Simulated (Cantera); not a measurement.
Input (Python, Cantera) and output of one run.

```python
import numpy as np
import cantera as ct

gas_names = [...]  # 136 gases of nasa_gas.yaml made of C, H, N, O
cond_names = """
    C(gr) C6H6(L) C7H8(L) C8H18(L),n-octa H2O(s) H2O(L)
""".split()


# ... load() reads the species with a 1 bar reference pressure and builds the phases ...
atoms = {
    'CH3OH': {'C': 1, 'H': 4, 'O': 1},
    'NH3': {'N': 1, 'H': 3},
}
top_T = {'C(gr)': 4500}  # K; cautious upper limits of use, not melting points


# ... equilibrate(T, P, feed) seeds the gas with the atoms and calls Mixture.equilibrate('TP', solver="vcs", rtol=1e-11, max_steps=5000) ...
results = []
feed = {'CH3OH': 1, 'NH3': 2.4}  # mol
T = 1150  # K
P = 6500000  # Pa
mix = equilibrate(T, P, feed)
results.append((T, P, feed, dict(zip(mix.species_names, mix.species_moles))))
print(gas.report(threshold=0.0001))
for i in range(1, mix.n_phases):
    print(f"{mix.phase(i).name:16s} {mix.phase_moles(i):12.5e} mol")
```

It prints:

```
       temperature   1150 K
          pressure   6.5e+06 Pa
           density   8.0368 kg/m^3
  mean mol. weight   11.822 kg/kmol
   phase of matter   gas

                          1 kg             1 kmol
                     ---------------   ---------------
          enthalpy       -1.3053e+06       -1.5431e+07  J
   internal energy       -2.1141e+06       -2.4993e+07  J
           entropy             15357        1.8155e+05  J/K
    Gibbs function       -1.8966e+07       -2.2422e+08  J
 heat capacity c_p            3345.3             39549  J/K
 heat capacity c_v              2642             31235  J/K

                      mass frac. Y      mole frac. X     chem. pot. / RT
                     ---------------   ---------------   ---------------
               CH4           0.17775           0.13099           -31.564
                CO          0.061151           0.02581           -37.021
               CO2          0.019685         0.0052881           -71.179
                H2           0.08804           0.51629           -14.351
               H2O           0.19162           0.12575           -48.509
               NH3         0.0037236         0.0025848           -32.879
                N2           0.45796           0.19327           -22.705
     [ +129 minor]        6.5152e-05        2.5957e-05

C(gr)             0.00000e+00 mol
```

Method: chemical equilibrium by Gibbs-energy minimisation in Cantera with the NASA 1993 tables (ideal gas, pure condensed phases). The ideal-gas law is rough above about 30 bar.
